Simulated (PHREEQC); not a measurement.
PHREEQC input (ion-association model, phreeqc.dat):

```
SOLUTION 1
  temp 50
  units mol/kgw
  pH 7 charge
  Cl 0.0049
  S(6) 0.131
  Zn 0.13
  Na 0.002
END
```

Output (species under 1e-10 mol/kgw left out):

```
Initial solution 1.

-----------------------------Solution composition------------------------------

	Elements           Molality       Moles

	Cl                4.900e-03   4.900e-03
	Na                2.000e-03   2.000e-03
	S(6)              1.310e-01   1.310e-01
	Zn                1.300e-01   1.300e-01

----------------------------Description of solution----------------------------

                                       pH  =   2.924      Charge balance
                                       pe  =   4.000
    Specific Conductance (µS/cm,  50°C)  = 14856
                        Density (g/cm³)  =   1.00861
                               Volume (L)  =   1.01259
                        Activity of water  =   0.997
                 Ionic strength (mol/kgw)  =   2.561e-01
                       Mass of water (kg)  =   1.000e+00
                 Total alkalinity (eq/kg)  =  -4.900e-03
                       Temperature (°C)  =  50.00
                  Electrical balance (eq)  =  -1.769e-12
 Percent error, 100*(Cat-|An|)/(Cat+|An|)  =  -0.00
                               Iterations  =  14
                                  Total H  = 1.110173e+02
                                  Total O  = 5.603022e+01

----------------------------Distribution of species----------------------------

                                               Log       Log       Log    mole V
   Species          Molality    Activity  Molality  Activity     Gamma  cm³/mol

   H+              1.526e-03   1.191e-03    -2.816    -2.924    -0.108      0.00
   H2O             5.551e+01   9.968e-01     1.744    -0.001     0.000     18.23
Cl            4.900e-03
   Cl-             4.366e-03   2.996e-03    -2.360    -2.523    -0.164     18.77
   ZnCl+           5.314e-04   3.662e-04    -3.275    -3.436    -0.162      3.24
   ZnCl2           1.188e-06   1.261e-06    -5.925    -5.899     0.026     66.05
   ZnCl3-          7.061e-09   4.866e-09    -8.151    -8.313    -0.162     17.05
   ZnOHCl          1.285e-09   1.363e-09    -8.891    -8.865     0.026     (0)
Na            2.000e-03
   Na+             1.872e-03   1.358e-03    -2.728    -2.867    -0.139      0.03
   NaSO4-          1.276e-04   9.205e-05    -3.894    -4.036    -0.142     17.09
S(6)          1.310e-01
   ZnSO4           5.064e-02   5.371e-02    -1.296    -1.270     0.026     18.77
   SO4-2           4.627e-02   1.168e-02    -1.335    -1.933    -0.598     18.33
   Zn(SO4)2-2      1.530e-02   4.270e-03    -1.815    -2.370    -0.554      5.02
   HSO4-           3.374e-03   2.453e-03    -2.472    -2.610    -0.139     41.79
   NaSO4-          1.276e-04   9.205e-05    -3.894    -4.036    -0.142     17.09
Zn            1.300e-01
   Zn+2            6.353e-02   1.642e-02    -1.197    -1.785    -0.588    -25.64
   ZnSO4           5.064e-02   5.371e-02    -1.296    -1.270     0.026     18.77
   Zn(SO4)2-2      1.530e-02   4.270e-03    -1.815    -2.370    -0.554      5.02
   ZnCl+           5.314e-04   3.662e-04    -3.275    -3.436    -0.162      3.24
   ZnCl2           1.188e-06   1.261e-06    -5.925    -5.899     0.026     66.05
   ZnOH+           1.193e-07   8.669e-08    -6.923    -7.062    -0.139     (0)
   ZnCl3-          7.061e-09   4.866e-09    -8.151    -8.313    -0.162     17.05
   ZnOHCl          1.285e-09   1.363e-09    -8.891    -8.865     0.026     (0)

------------------------------Saturation indices-------------------------------

  Phase               SI** log IAP   log K(323 K,   1 atm)

  H2(g)           -13.96    -17.10   -3.14  H2
  H2O(g)           -0.92     -0.00    0.92  H2O
  Halite           -6.98     -5.39    1.59  NaCl
  O2(g)           -47.71    -50.74   -3.03  O2
  Zn(OH)2(e)       -7.44      4.06   11.50  Zn(OH)2

**For a gas, SI = log10(fugacity). Fugacity = pressure * phi / 1 atm.
  For ideal gases, phi = 1.
```

No solid was allowed to form. Species that the database lacks are ignored. Constants without temperature data keep their 25 °C values here. Rows of some solids may be left out of the saturation table. The pe isn't typed and stays at its default of 4, so the indices of metals, sulfur and redox gases mean little. The printed conductance leaves out ions that have no diffusion coefficient in the database. Solids whose constants lack an enthalpy keep their 25 °C log K in the table.
